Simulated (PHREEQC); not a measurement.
Part of a PHREEQC output (ion-association model, wateq4f.dat) (species under 1e-09 mol/kgw left out):

```
Initial solution 1.

-----------------------------Solution composition------------------------------

	Elements           Molality       Moles

	Fe(2)             2.100e-02   2.100e-02
	Na                1.100e-01   1.100e-01
	P                 1.100e-01   1.100e-01
	S(6)              2.100e-02   2.100e-02

----------------------------Description of solution----------------------------

                                       pH  =   4.376      Charge balance
                                       pe  =   4.000
                        Activity of water  =   0.996
                 Ionic strength (mol/kgw)  =   1.476e-01
                       Mass of water (kg)  =   1.000e+00
                 Total alkalinity (eq/kg)  =  -1.802e-14
                       Temperature (°C)  =  25.00
                  Electrical balance (eq)  =   9.580e-14
 Percent error, 100*(Cat-|An|)/(Cat+|An|)  =   0.00
                               Iterations  =  11
                                  Total H  = 1.112324e+02
                                  Total O  = 5.603022e+01

----------------------------Distribution of species----------------------------

                                               Log       Log       Log    mole V
   Species          Molality    Activity  Molality  Activity     Gamma  cm³/mol

   H+              5.194e-05   4.205e-05    -4.284    -4.376    -0.092      0.00
   H2O             5.551e+01   9.959e-01     1.744    -0.002     0.000     18.07
Fe(2)         2.100e-02
   FeH2PO4+        1.922e-02   1.470e-02    -1.716    -1.833    -0.117     (0)
   Fe+2            1.192e-03   4.268e-04    -2.924    -3.370    -0.446     (0)
   FeSO4           4.190e-04   4.335e-04    -3.378    -3.363     0.015     (0)
   FeHPO4          1.666e-04   1.724e-04    -3.778    -3.763     0.015     (0)
   FeHSO4+         1.576e-07   1.198e-07    -6.803    -6.922    -0.119     (0)
   FeOH+           4.215e-09   3.196e-09    -8.375    -8.495    -0.120     (0)
Na            1.100e-01
   Na+             1.069e-01   8.128e-02    -0.971    -1.090    -0.119     (0)
   NaSO4-          3.043e-03   2.327e-03    -2.517    -2.633    -0.117     (0)
   NaHPO4-         2.103e-05   1.608e-05    -4.677    -4.794    -0.117     (0)
P             1.100e-01
   H2PO4-          8.987e-02   6.872e-02    -1.046    -1.163    -0.117     (0)
   FeH2PO4+        1.922e-02   1.470e-02    -1.716    -1.833    -0.117     (0)
   H3PO4           4.112e-04   4.255e-04    -3.386    -3.371     0.015     (0)
   HPO4-2          3.068e-04   1.015e-04    -3.513    -3.994    -0.481     (0)
   FeHPO4          1.666e-04   1.724e-04    -3.778    -3.763     0.015     (0)
   NaHPO4-         2.103e-05   1.608e-05    -4.677    -4.794    -0.117     (0)
S(6)          2.100e-02
   SO4-2           1.751e-02   5.712e-03    -1.757    -2.243    -0.486     (0)
   NaSO4-          3.043e-03   2.327e-03    -2.517    -2.633    -0.117     (0)
   FeSO4           4.190e-04   4.335e-04    -3.378    -3.363     0.015     (0)
   HSO4-           3.114e-05   2.335e-05    -4.507    -4.632    -0.125     (0)
   FeHSO4+         1.576e-07   1.198e-07    -6.803    -6.922    -0.119     (0)

------------------------------Saturation indices-------------------------------

  Phase               SI** log IAP   log K(298 K,   1 atm)

  H2(g)           -16.75    -19.90   -3.15  H2
  H2O(g)           -1.51     -0.00    1.51  H2O
  Melanterite      -3.42     -5.63   -2.21  FeSO4:7H2O
  Mirabilite       -3.33     -4.44   -1.11  Na2SO4:10H2O
  O2(g)           -49.69    -52.58   -2.89  O2
  Thenardite       -4.24     -4.42   -0.18  Na2SO4
  Vivianite         1.95    -34.05  -36.00  Fe3(PO4)2:8H2O

**For a gas, SI = log10(fugacity). Fugacity = pressure * phi / 1 atm.
  For ideal gases, phi = 1.
```

What share of the P does its main species hold, and what mean charge does dissolved P carry?

H2PO4- holds 82 % of the P; over all its species the charge per P is -0.65.

No solid was allowed to form. Saturation is exceeded, for instance for Vivianite; the values hold only as long as no solid forms. H3PO4, which wateq4f.dat lacks, is added to it with the constant of phreeqc.dat. Rows of some solids may be left out of the saturation table. The pe isn't typed and stays at its default of 4, so the indices of metals, sulfur and redox gases mean little.
